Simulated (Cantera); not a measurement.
Cantera run:

```python
import numpy as np
import cantera as ct

gas_names = """
    O2 H2O
""".split()
cond_names = """
    Fe(c) FeO(s) Fe2O3(s) Fe3O4(s)
""".split()


# ... load() reads the species with a 1 bar reference pressure and builds the phases ...
species = {s.name: s for s in load("nasa_gas.yaml", gas_names) + load("nasa_condensed.yaml", cond_names)}
T = 1600
g = {n: (s.thermo.h(T) - T * s.thermo.s(T)) / (ct.gas_constant * T * np.log(10)) for n, s in species.items()}
valid = cond_names  # the entries whose range holds T


def stable(la, lb):
    # potentials (over RT ln 10) of the two non-metals from log10 p(O2) and log10 p(H2O) in bar
    mu = {}
    mu["O"] = (g["O2"] + la) / 2
    mu["H"] = (g["H2O"] + lb - 1 * mu["O"]) / 2
    cost = {}
    for n in valid:
        c = species[n].composition
        cost[n] = (g[n] - sum(c.get(e, 0) * m for e, m in mu.items())) / c["Fe"]
    return min(cost, key=cost.get)


results = []
for lb in [1, -0.4, -1.7, -3.1, -4.5, -5.8, -7.2, -8.5, -9.9, -11.3, -12.6, -14]:
    row = [stable(la, lb) for la in [-20, -19, -18.1, -17.1, -16.2, -15.2, -14.3, -13.3, -12.4, -11.4, -10.5, -9.5, -8.6, -7.6, -6.7, -5.7, -4.8, -3.8, -2.9, -1.9, -1, 0]]
    results.append(row)
    print(f"{lb:6.1f}  " + " ".join(f"{valid.index(n):x}" for n in row))
print("key: " + ", ".join(f"{i:x} {n}" for i, n in enumerate(valid)))
```

It prints:

```
   1.0  0 0 0 0 0 0 0 0 0 0 1 1 1 1 3 3 3 3 3 3 2 2
  -0.4  0 0 0 0 0 0 0 0 0 0 1 1 1 1 3 3 3 3 3 3 2 2
  -1.7  0 0 0 0 0 0 0 0 0 0 1 1 1 1 3 3 3 3 3 3 2 2
  -3.1  0 0 0 0 0 0 0 0 0 0 1 1 1 1 3 3 3 3 3 3 2 2
  -4.5  0 0 0 0 0 0 0 0 0 0 1 1 1 1 3 3 3 3 3 3 2 2
  -5.8  0 0 0 0 0 0 0 0 0 0 1 1 1 1 3 3 3 3 3 3 2 2
  -7.2  0 0 0 0 0 0 0 0 0 0 1 1 1 1 3 3 3 3 3 3 2 2
  -8.5  0 0 0 0 0 0 0 0 0 0 1 1 1 1 3 3 3 3 3 3 2 2
  -9.9  0 0 0 0 0 0 0 0 0 0 1 1 1 1 3 3 3 3 3 3 2 2
 -11.3  0 0 0 0 0 0 0 0 0 0 1 1 1 1 3 3 3 3 3 3 2 2
 -12.6  0 0 0 0 0 0 0 0 0 0 1 1 1 1 3 3 3 3 3 3 2 2
 -14.0  0 0 0 0 0 0 0 0 0 0 1 1 1 1 3 3 3 3 3 3 2 2
key: 0 Fe(c), 1 FeO(s), 2 Fe2O3(s), 3 Fe3O4(s)
```

Standard-state values (1 bar) from the NASA 1993 polynomials, evaluated with Cantera. FeO: taken at fixed stoichiometry. Part of the grid cannot be reached: there another gas would pass 10 bar, or a non-metal would condense.
